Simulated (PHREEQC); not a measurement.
PHREEQC input (ion-association model, phreeqc.dat):

```
SOLUTION 1
  temp 25
  units mol/kgw
  pH 7 charge
  Cl 0.545818
  Ca 0.27
  Sr 5.9e-05
  Na 0.0057
END
```

Output (species under 1e-12 mol/kgw left out):

```
Initial solution 1.

-----------------------------Solution composition------------------------------

	Elements           Molality       Moles

	Ca                2.700e-01   2.700e-01
	Cl                5.458e-01   5.458e-01
	Na                5.700e-03   5.700e-03
	Sr                5.900e-05   5.900e-05

----------------------------Description of solution----------------------------

                                       pH  =   6.816      Charge balance
                                       pe  =   4.000
    Specific Conductance (µS/cm,  25°C)  = 41422
                        Density (g/cm³)  =   1.02134
                               Volume (L)  =   1.00878
                        Activity of water  =   0.986
                 Ionic strength (mol/kgw)  =   8.159e-01
                       Mass of water (kg)  =   1.000e+00
                 Total alkalinity (eq/kg)  =  -5.121e-17
                       Temperature (°C)  =  25.00
                  Electrical balance (eq)  =   1.153e-15
 Percent error, 100*(Cat-|An|)/(Cat+|An|)  =   0.00
                               Iterations  =   4
                                  Total H  = 1.110124e+02
                                  Total O  = 5.550622e+01

----------------------------Distribution of species----------------------------

                                               Log       Log       Log    mole V
   Species          Molality    Activity  Molality  Activity     Gamma  cm³/mol

   H+              2.037e-07   1.526e-07    -6.691    -6.816    -0.126      0.00
   OH-             1.101e-07   6.540e-08    -6.958    -7.184    -0.226     -2.40
   H2O             5.551e+01   9.860e-01     1.744    -0.006     0.000     18.07
Ca            2.700e-01
   Ca+2            2.700e-01   6.668e-02    -0.569    -1.176    -0.607    -16.59
   CaOH+           9.367e-08   7.151e-08    -7.028    -7.146    -0.117     (0)
Cl            5.458e-01
   Cl-             5.458e-01   3.382e-01    -0.263    -0.471    -0.208     18.86
Na            5.700e-03
   Na+             5.700e-03   4.115e-03    -2.244    -2.386    -0.141     -0.41
Sr            5.900e-05
   Sr+2            5.900e-05   1.412e-05    -4.229    -4.850    -0.621    -16.45
   SrOH+           7.175e-12   4.681e-12   -11.144   -11.330    -0.185     (0)

------------------------------Saturation indices-------------------------------

  Phase               SI** log IAP   log K(298 K,   1 atm)

  H2(g)           -21.68    -24.78   -3.10  H2
  H2O(g)           -1.51     -0.01    1.50  H2O
  Halite           -4.43     -2.86    1.57  NaCl
  O2(g)           -39.93    -42.83   -2.89  O2

**For a gas, SI = log10(fugacity). Fugacity = pressure * phi / 1 atm.
  For ideal gases, phi = 1.
```

No solid was allowed to form. The ionic strength is past about 0.7 mol/kgw, beyond the range of this activity model, so the values are rough. Rows of some solids may be left out of the saturation table. The pe isn't typed and stays at its default of 4, so the indices of metals, sulfur and redox gases mean little.
